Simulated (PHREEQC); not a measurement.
PHREEQC input (ion-association model, phreeqc.dat):

```
SOLUTION 1
  temp 25
  units mol/kgw
  pH 7 charge
  C(4) 0.049
  K 0.049
  F 0.00295
  Na 0.00295
END
```

Output (species under 1e-10 mol/kgw left out):

```
Initial solution 1.

-----------------------------Solution composition------------------------------

	Elements           Molality       Moles

	C(4)              4.900e-02   4.900e-02
	F                 2.950e-03   2.950e-03
	K                 4.900e-02   4.900e-02
	Na                2.950e-03   2.950e-03

----------------------------Description of solution----------------------------

                                       pH  =   8.166      Charge balance
                                       pe  =   4.000
    Specific Conductance (µS/cm,  25°C)  = 5296
                        Density (g/cm³)  =   1.00040
                               Volume (L)  =   1.00462
                        Activity of water  =   0.998
                 Ionic strength (mol/kgw)  =   5.246e-02
                       Mass of water (kg)  =   1.000e+00
                 Total alkalinity (eq/kg)  =   4.900e-02
                       Total CO2 (mol/kg)  =   4.900e-02
                       Temperature (°C)  =  25.00
                  Electrical balance (eq)  =  -1.066e-11
 Percent error, 100*(Cat-|An|)/(Cat+|An|)  =  -0.00
                               Iterations  =   6
                                  Total H  = 1.110602e+02
                                  Total O  = 5.565262e+01

----------------------------Distribution of species----------------------------

                                               Log       Log       Log    mole V
   Species          Molality    Activity  Molality  Activity     Gamma  cm³/mol

   OH-             1.832e-06   1.481e-06    -5.737    -5.830    -0.092     -3.87
   H+              8.011e-09   6.824e-09    -8.096    -8.166    -0.070      0.00
   H2O             5.551e+01   9.982e-01     1.744    -0.001     0.000     18.07
C(4)          4.900e-02
   HCO3-           4.775e-02   3.944e-02    -1.321    -1.404    -0.083     24.99
   CO2             5.989e-04   6.062e-04    -3.223    -3.217     0.005     34.43
   CO3-2           5.825e-04   2.710e-04    -3.235    -3.567    -0.332     -4.50
   NaHCO3          5.188e-05   5.251e-05    -4.285    -4.280     0.005      1.80
   NaCO3-          1.460e-05   1.195e-05    -4.836    -4.923    -0.087     -0.60
   (CO2)2          6.664e-09   6.745e-09    -8.176    -8.171     0.005     68.87
F             2.950e-03
   F-              2.947e-03   2.382e-03    -2.531    -2.623    -0.092     -1.13
   NaF             3.206e-06   3.245e-06    -5.494    -5.489     0.005      7.26
   HF              2.408e-08   2.437e-08    -7.618    -7.613     0.005     12.50
   HF2-            2.722e-10   2.227e-10    -9.565    -9.652    -0.087     22.25
K             4.900e-02
   K+              4.900e-02   3.967e-02    -1.310    -1.401    -0.092      9.17
Na            2.950e-03
   Na+             2.880e-03   2.368e-03    -2.541    -2.626    -0.085     -1.20
   NaHCO3          5.188e-05   5.251e-05    -4.285    -4.280     0.005      1.80
   NaCO3-          1.460e-05   1.195e-05    -4.836    -4.923    -0.087     -0.60
   NaF             3.206e-06   3.245e-06    -5.494    -5.489     0.005      7.26

------------------------------Saturation indices-------------------------------

  Phase               SI** log IAP   log K(298 K,   1 atm)

  CO2(g)           -1.75     -3.22   -1.47  CO2
  H2(g)           -24.38    -27.48   -3.10  H2
  H2O(g)           -1.50     -0.00    1.50  H2O
  O2(g)           -34.53    -37.42   -2.89  O2

**For a gas, SI = log10(fugacity). Fugacity = pressure * phi / 1 atm.
  For ideal gases, phi = 1.
```

Precipitation was switched off in this run. Rows of some solids may be left out of the saturation table. The pe isn't typed and stays at its default of 4, so the indices of metals, sulfur and redox gases mean little.
